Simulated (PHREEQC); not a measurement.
Consider water at 70 °C with 0.0024 mol NH4Cl and 0.0255 mol Na2HPO4 per kg of water. It is in equilibrium with CO2 at log p = -1 (atm). Otherwise closed; pH follows from the charge balance.

All values are PHREEQC results (ion-association model, phreeqc.dat), not measurements.

```
Quantity                      Result
--------------------  --------------
pH                              7.02
ionic strength        0.0679 mol/kgw
specific conductance      9140 µS/cm
density                  0.981 g/cm³
total alkalinity         25.5 meq/kg
```

```json
[
 {"species": "Na+", "molality": "0.0502", "activity": "0.0398", "log γ": "-0.102"},
 {"species": "HPO4-2", "molality": "0.0154", "activity": "0.00607", "log γ": "-0.405"},
 {"species": "H2PO4-", "molality": "0.00950", "activity": "0.00757", "log γ": "-0.099"},
 {"species": "HCO3-", "molality": "0.00911", "activity": "0.00726", "log γ": "-0.099"},
 {"species": "Cl-", "molality": "0.00240", "activity": "0.00187", "log γ": "-0.109"},
 {"species": "NH4+", "molality": "0.00225", "activity": "0.00171", "log γ": "-0.119"},
 {"species": "CO2", "molality": "0.00140", "activity": "0.00143", "log γ": "0.007"},
 {"species": "NaHPO4-", "molality": "0.000591", "activity": "0.000471", "log γ": "-0.099"},
 {"species": "NH3", "molality": "0.000155", "activity": "0.000157", "log γ": "0.007"},
 {"species": "NaHCO3", "molality": "0.000128", "activity": "0.000130", "log γ": "0.007"},
 {"species": "NaCO3-", "molality": "3.79e-5", "activity": "2.99e-5", "log γ": "-0.104"},
 {"species": "CO3-2", "molality": "1.39e-5", "activity": "5.61e-6", "log γ": "-0.395"},
 {"species": "OH-", "molality": "2.16e-6", "activity": "1.67e-6", "log γ": "-0.111"},
 {"species": "PO4-3", "molality": "5.78e-7", "activity": "6.21e-8", "log γ": "-0.969"},
 {"species": "H3PO4", "molality": "1.68e-7", "activity": "1.71e-7", "log γ": "0.007"},
 {"species": "H+", "molality": "1.16e-7", "activity": "9.63e-8", "log γ": "-0.081"}
]
```

Precipitation was switched off in this run. Constants without temperature data keep their 25 °C values here.
